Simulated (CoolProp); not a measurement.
A single-stage vapour-compression cycle with the fluid: evaporating at 242.15 K (dew point), condensing at 285.15 K (bubble point), superheat 2 K, subcooling 2 K, compressor efficiency 0.8, no pressure losses. The same conditions are run with several fluids, on thermodynamics alone (safety and materials aside).

The numbers come from the reference Helmholtz-energy equation of state of each fluid (n-butane: Bücker 2006; CH2F2 (R32): Tillner-Roth 1997; cis-2-butene: Lemmon 2005; ammonia: Gao 2020; R115: Lemmon 2016; R1234ze(E): Thol 2016) in CoolProp.

```
fluid         cooling COP  pressure ratio  discharge temperature (K)  refrigerating effect (kJ/kg)  volumetric capacity (kJ/m³)
------------  -----------  --------------  -------------------------  ----------------------------  ---------------------------
n-butane             3.91             ___                      299.2                           321                          251
CH2F2 (R32)          3.71            4.48                      346.0                           290                         2110
cis-2-butene         3.97            6.39                      313.5                           362                          218
ammonia              3.76            5.79                      392.5                          1180                          ___
R115                  ___            4.39                      287.5                          82.6                          958
R1234ze(E)           3.79            5.67                      297.5                           151                          506
```

Question: Some entries are withheld; supply them.

Answer: 
- n-butane, pressure ratio: 5.93
- ammonia, volumetric capacity (kJ/m³): 1160
- R115, cooling COP: 3.52
